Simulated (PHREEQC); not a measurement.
A solution holds 0.089 mol/kgw HNO3, 8e-05 mol/kgw FeCl3 and 0.25 mol/kgw MnSO4, at 25 °C. Closed to the air; pH follows from the charge balance.

All values are PHREEQC results (ion-association model, phreeqc.dat), not measurements.

**Question.** Give the saturation index SI = log(IAP/K) of Goethite (FeOOH), Hematite (Fe2O3), before anything precipitates. Which could form?

**Answer.** Goethite -0.91; Hematite +0.19. Supersaturated: Hematite. (pH 1.62.)
